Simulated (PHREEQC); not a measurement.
**Spent oxide etchant: an equilibrium model**

Dissolve 19 mmol/kgw HF, 11 mmol/kgw H2SiF6, 49 mmol/kgw HBF4 and 0.11 mmol/kgw HCl at 25 °C. Closed to the air; pH follows from the charge balance.

Model: ion-association model, phreeqc.dat, run in PHREEQC.

Problem. Give the saturation index SI = log(IAP/K) of SiO2(a) (SiO2), Quartz (SiO2), before anything precipitates. Which could form?

Solution. SiO2(a) -3.18; Quartz -1.91. All of them are undersaturated. (pH 1.23.)

SiF6-2 is the database's only silicon fluoride. Real BF4- forms and hydrolyses slowly; the run takes it at equilibrium.
